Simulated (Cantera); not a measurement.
A closed system holds: 1 mol Ti, 230 mol H2, 69 mol N2, at 1573.15 K and 0.825 Torr.

Equilibrium computed with Cantera from the NASA thermochemical tables; the gas is ideal and each condensed phase is pure. Candidate condensed phases: Ti, TiN; 10 gas species. TiN: taken at fixed stoichiometry. Equilibrium is a limit: real reactors are often held back by kinetics, nucleation or transport.

Base state: H2 0.770, N2 0.229, H 0.00108 (mole fractions); condensed: TiN(s).

Q: What changes in the equilibrium state with this change: temperature from 1573.15 K to 1173 K?

A: 
```
species       before    after
-----------  -------  -------
H2             0.770    0.771
N2             0.229    0.229
H            0.00108  3.12e-6
TiN(s), mol     1.00     1.00
```

Q: What changes in the equilibrium state with this change: Ti replaced by Ti(NMe2)4?

A: 
```tsv
species	before	after
H2	0.770	0.772
N2	0.229	0.226
H	0.00108	0.00108
HCN	0	0.000722
C2H2 (acetylene)	0	1.60e-5
HNC	0	1.53e-5
TiN(s), mol	1.00	0
C(graphite), mol	0	6.76
TiC(s), mol	0	1.00
```
The feed counts by its element totals alone. TiC: taken at fixed stoichiometry. Further candidate phases: C, C6H6, C7H8, C8H18, TiC.

Q: What changes in the equilibrium state with this change: pressure from 0.825 Torr to 7.50 Torr?

A: 
```
species       before     after
-----------  -------  --------
H2             0.770     0.770
N2             0.229     0.229
H            0.00108  0.000357
TiN(s), mol     1.00      1.00
```
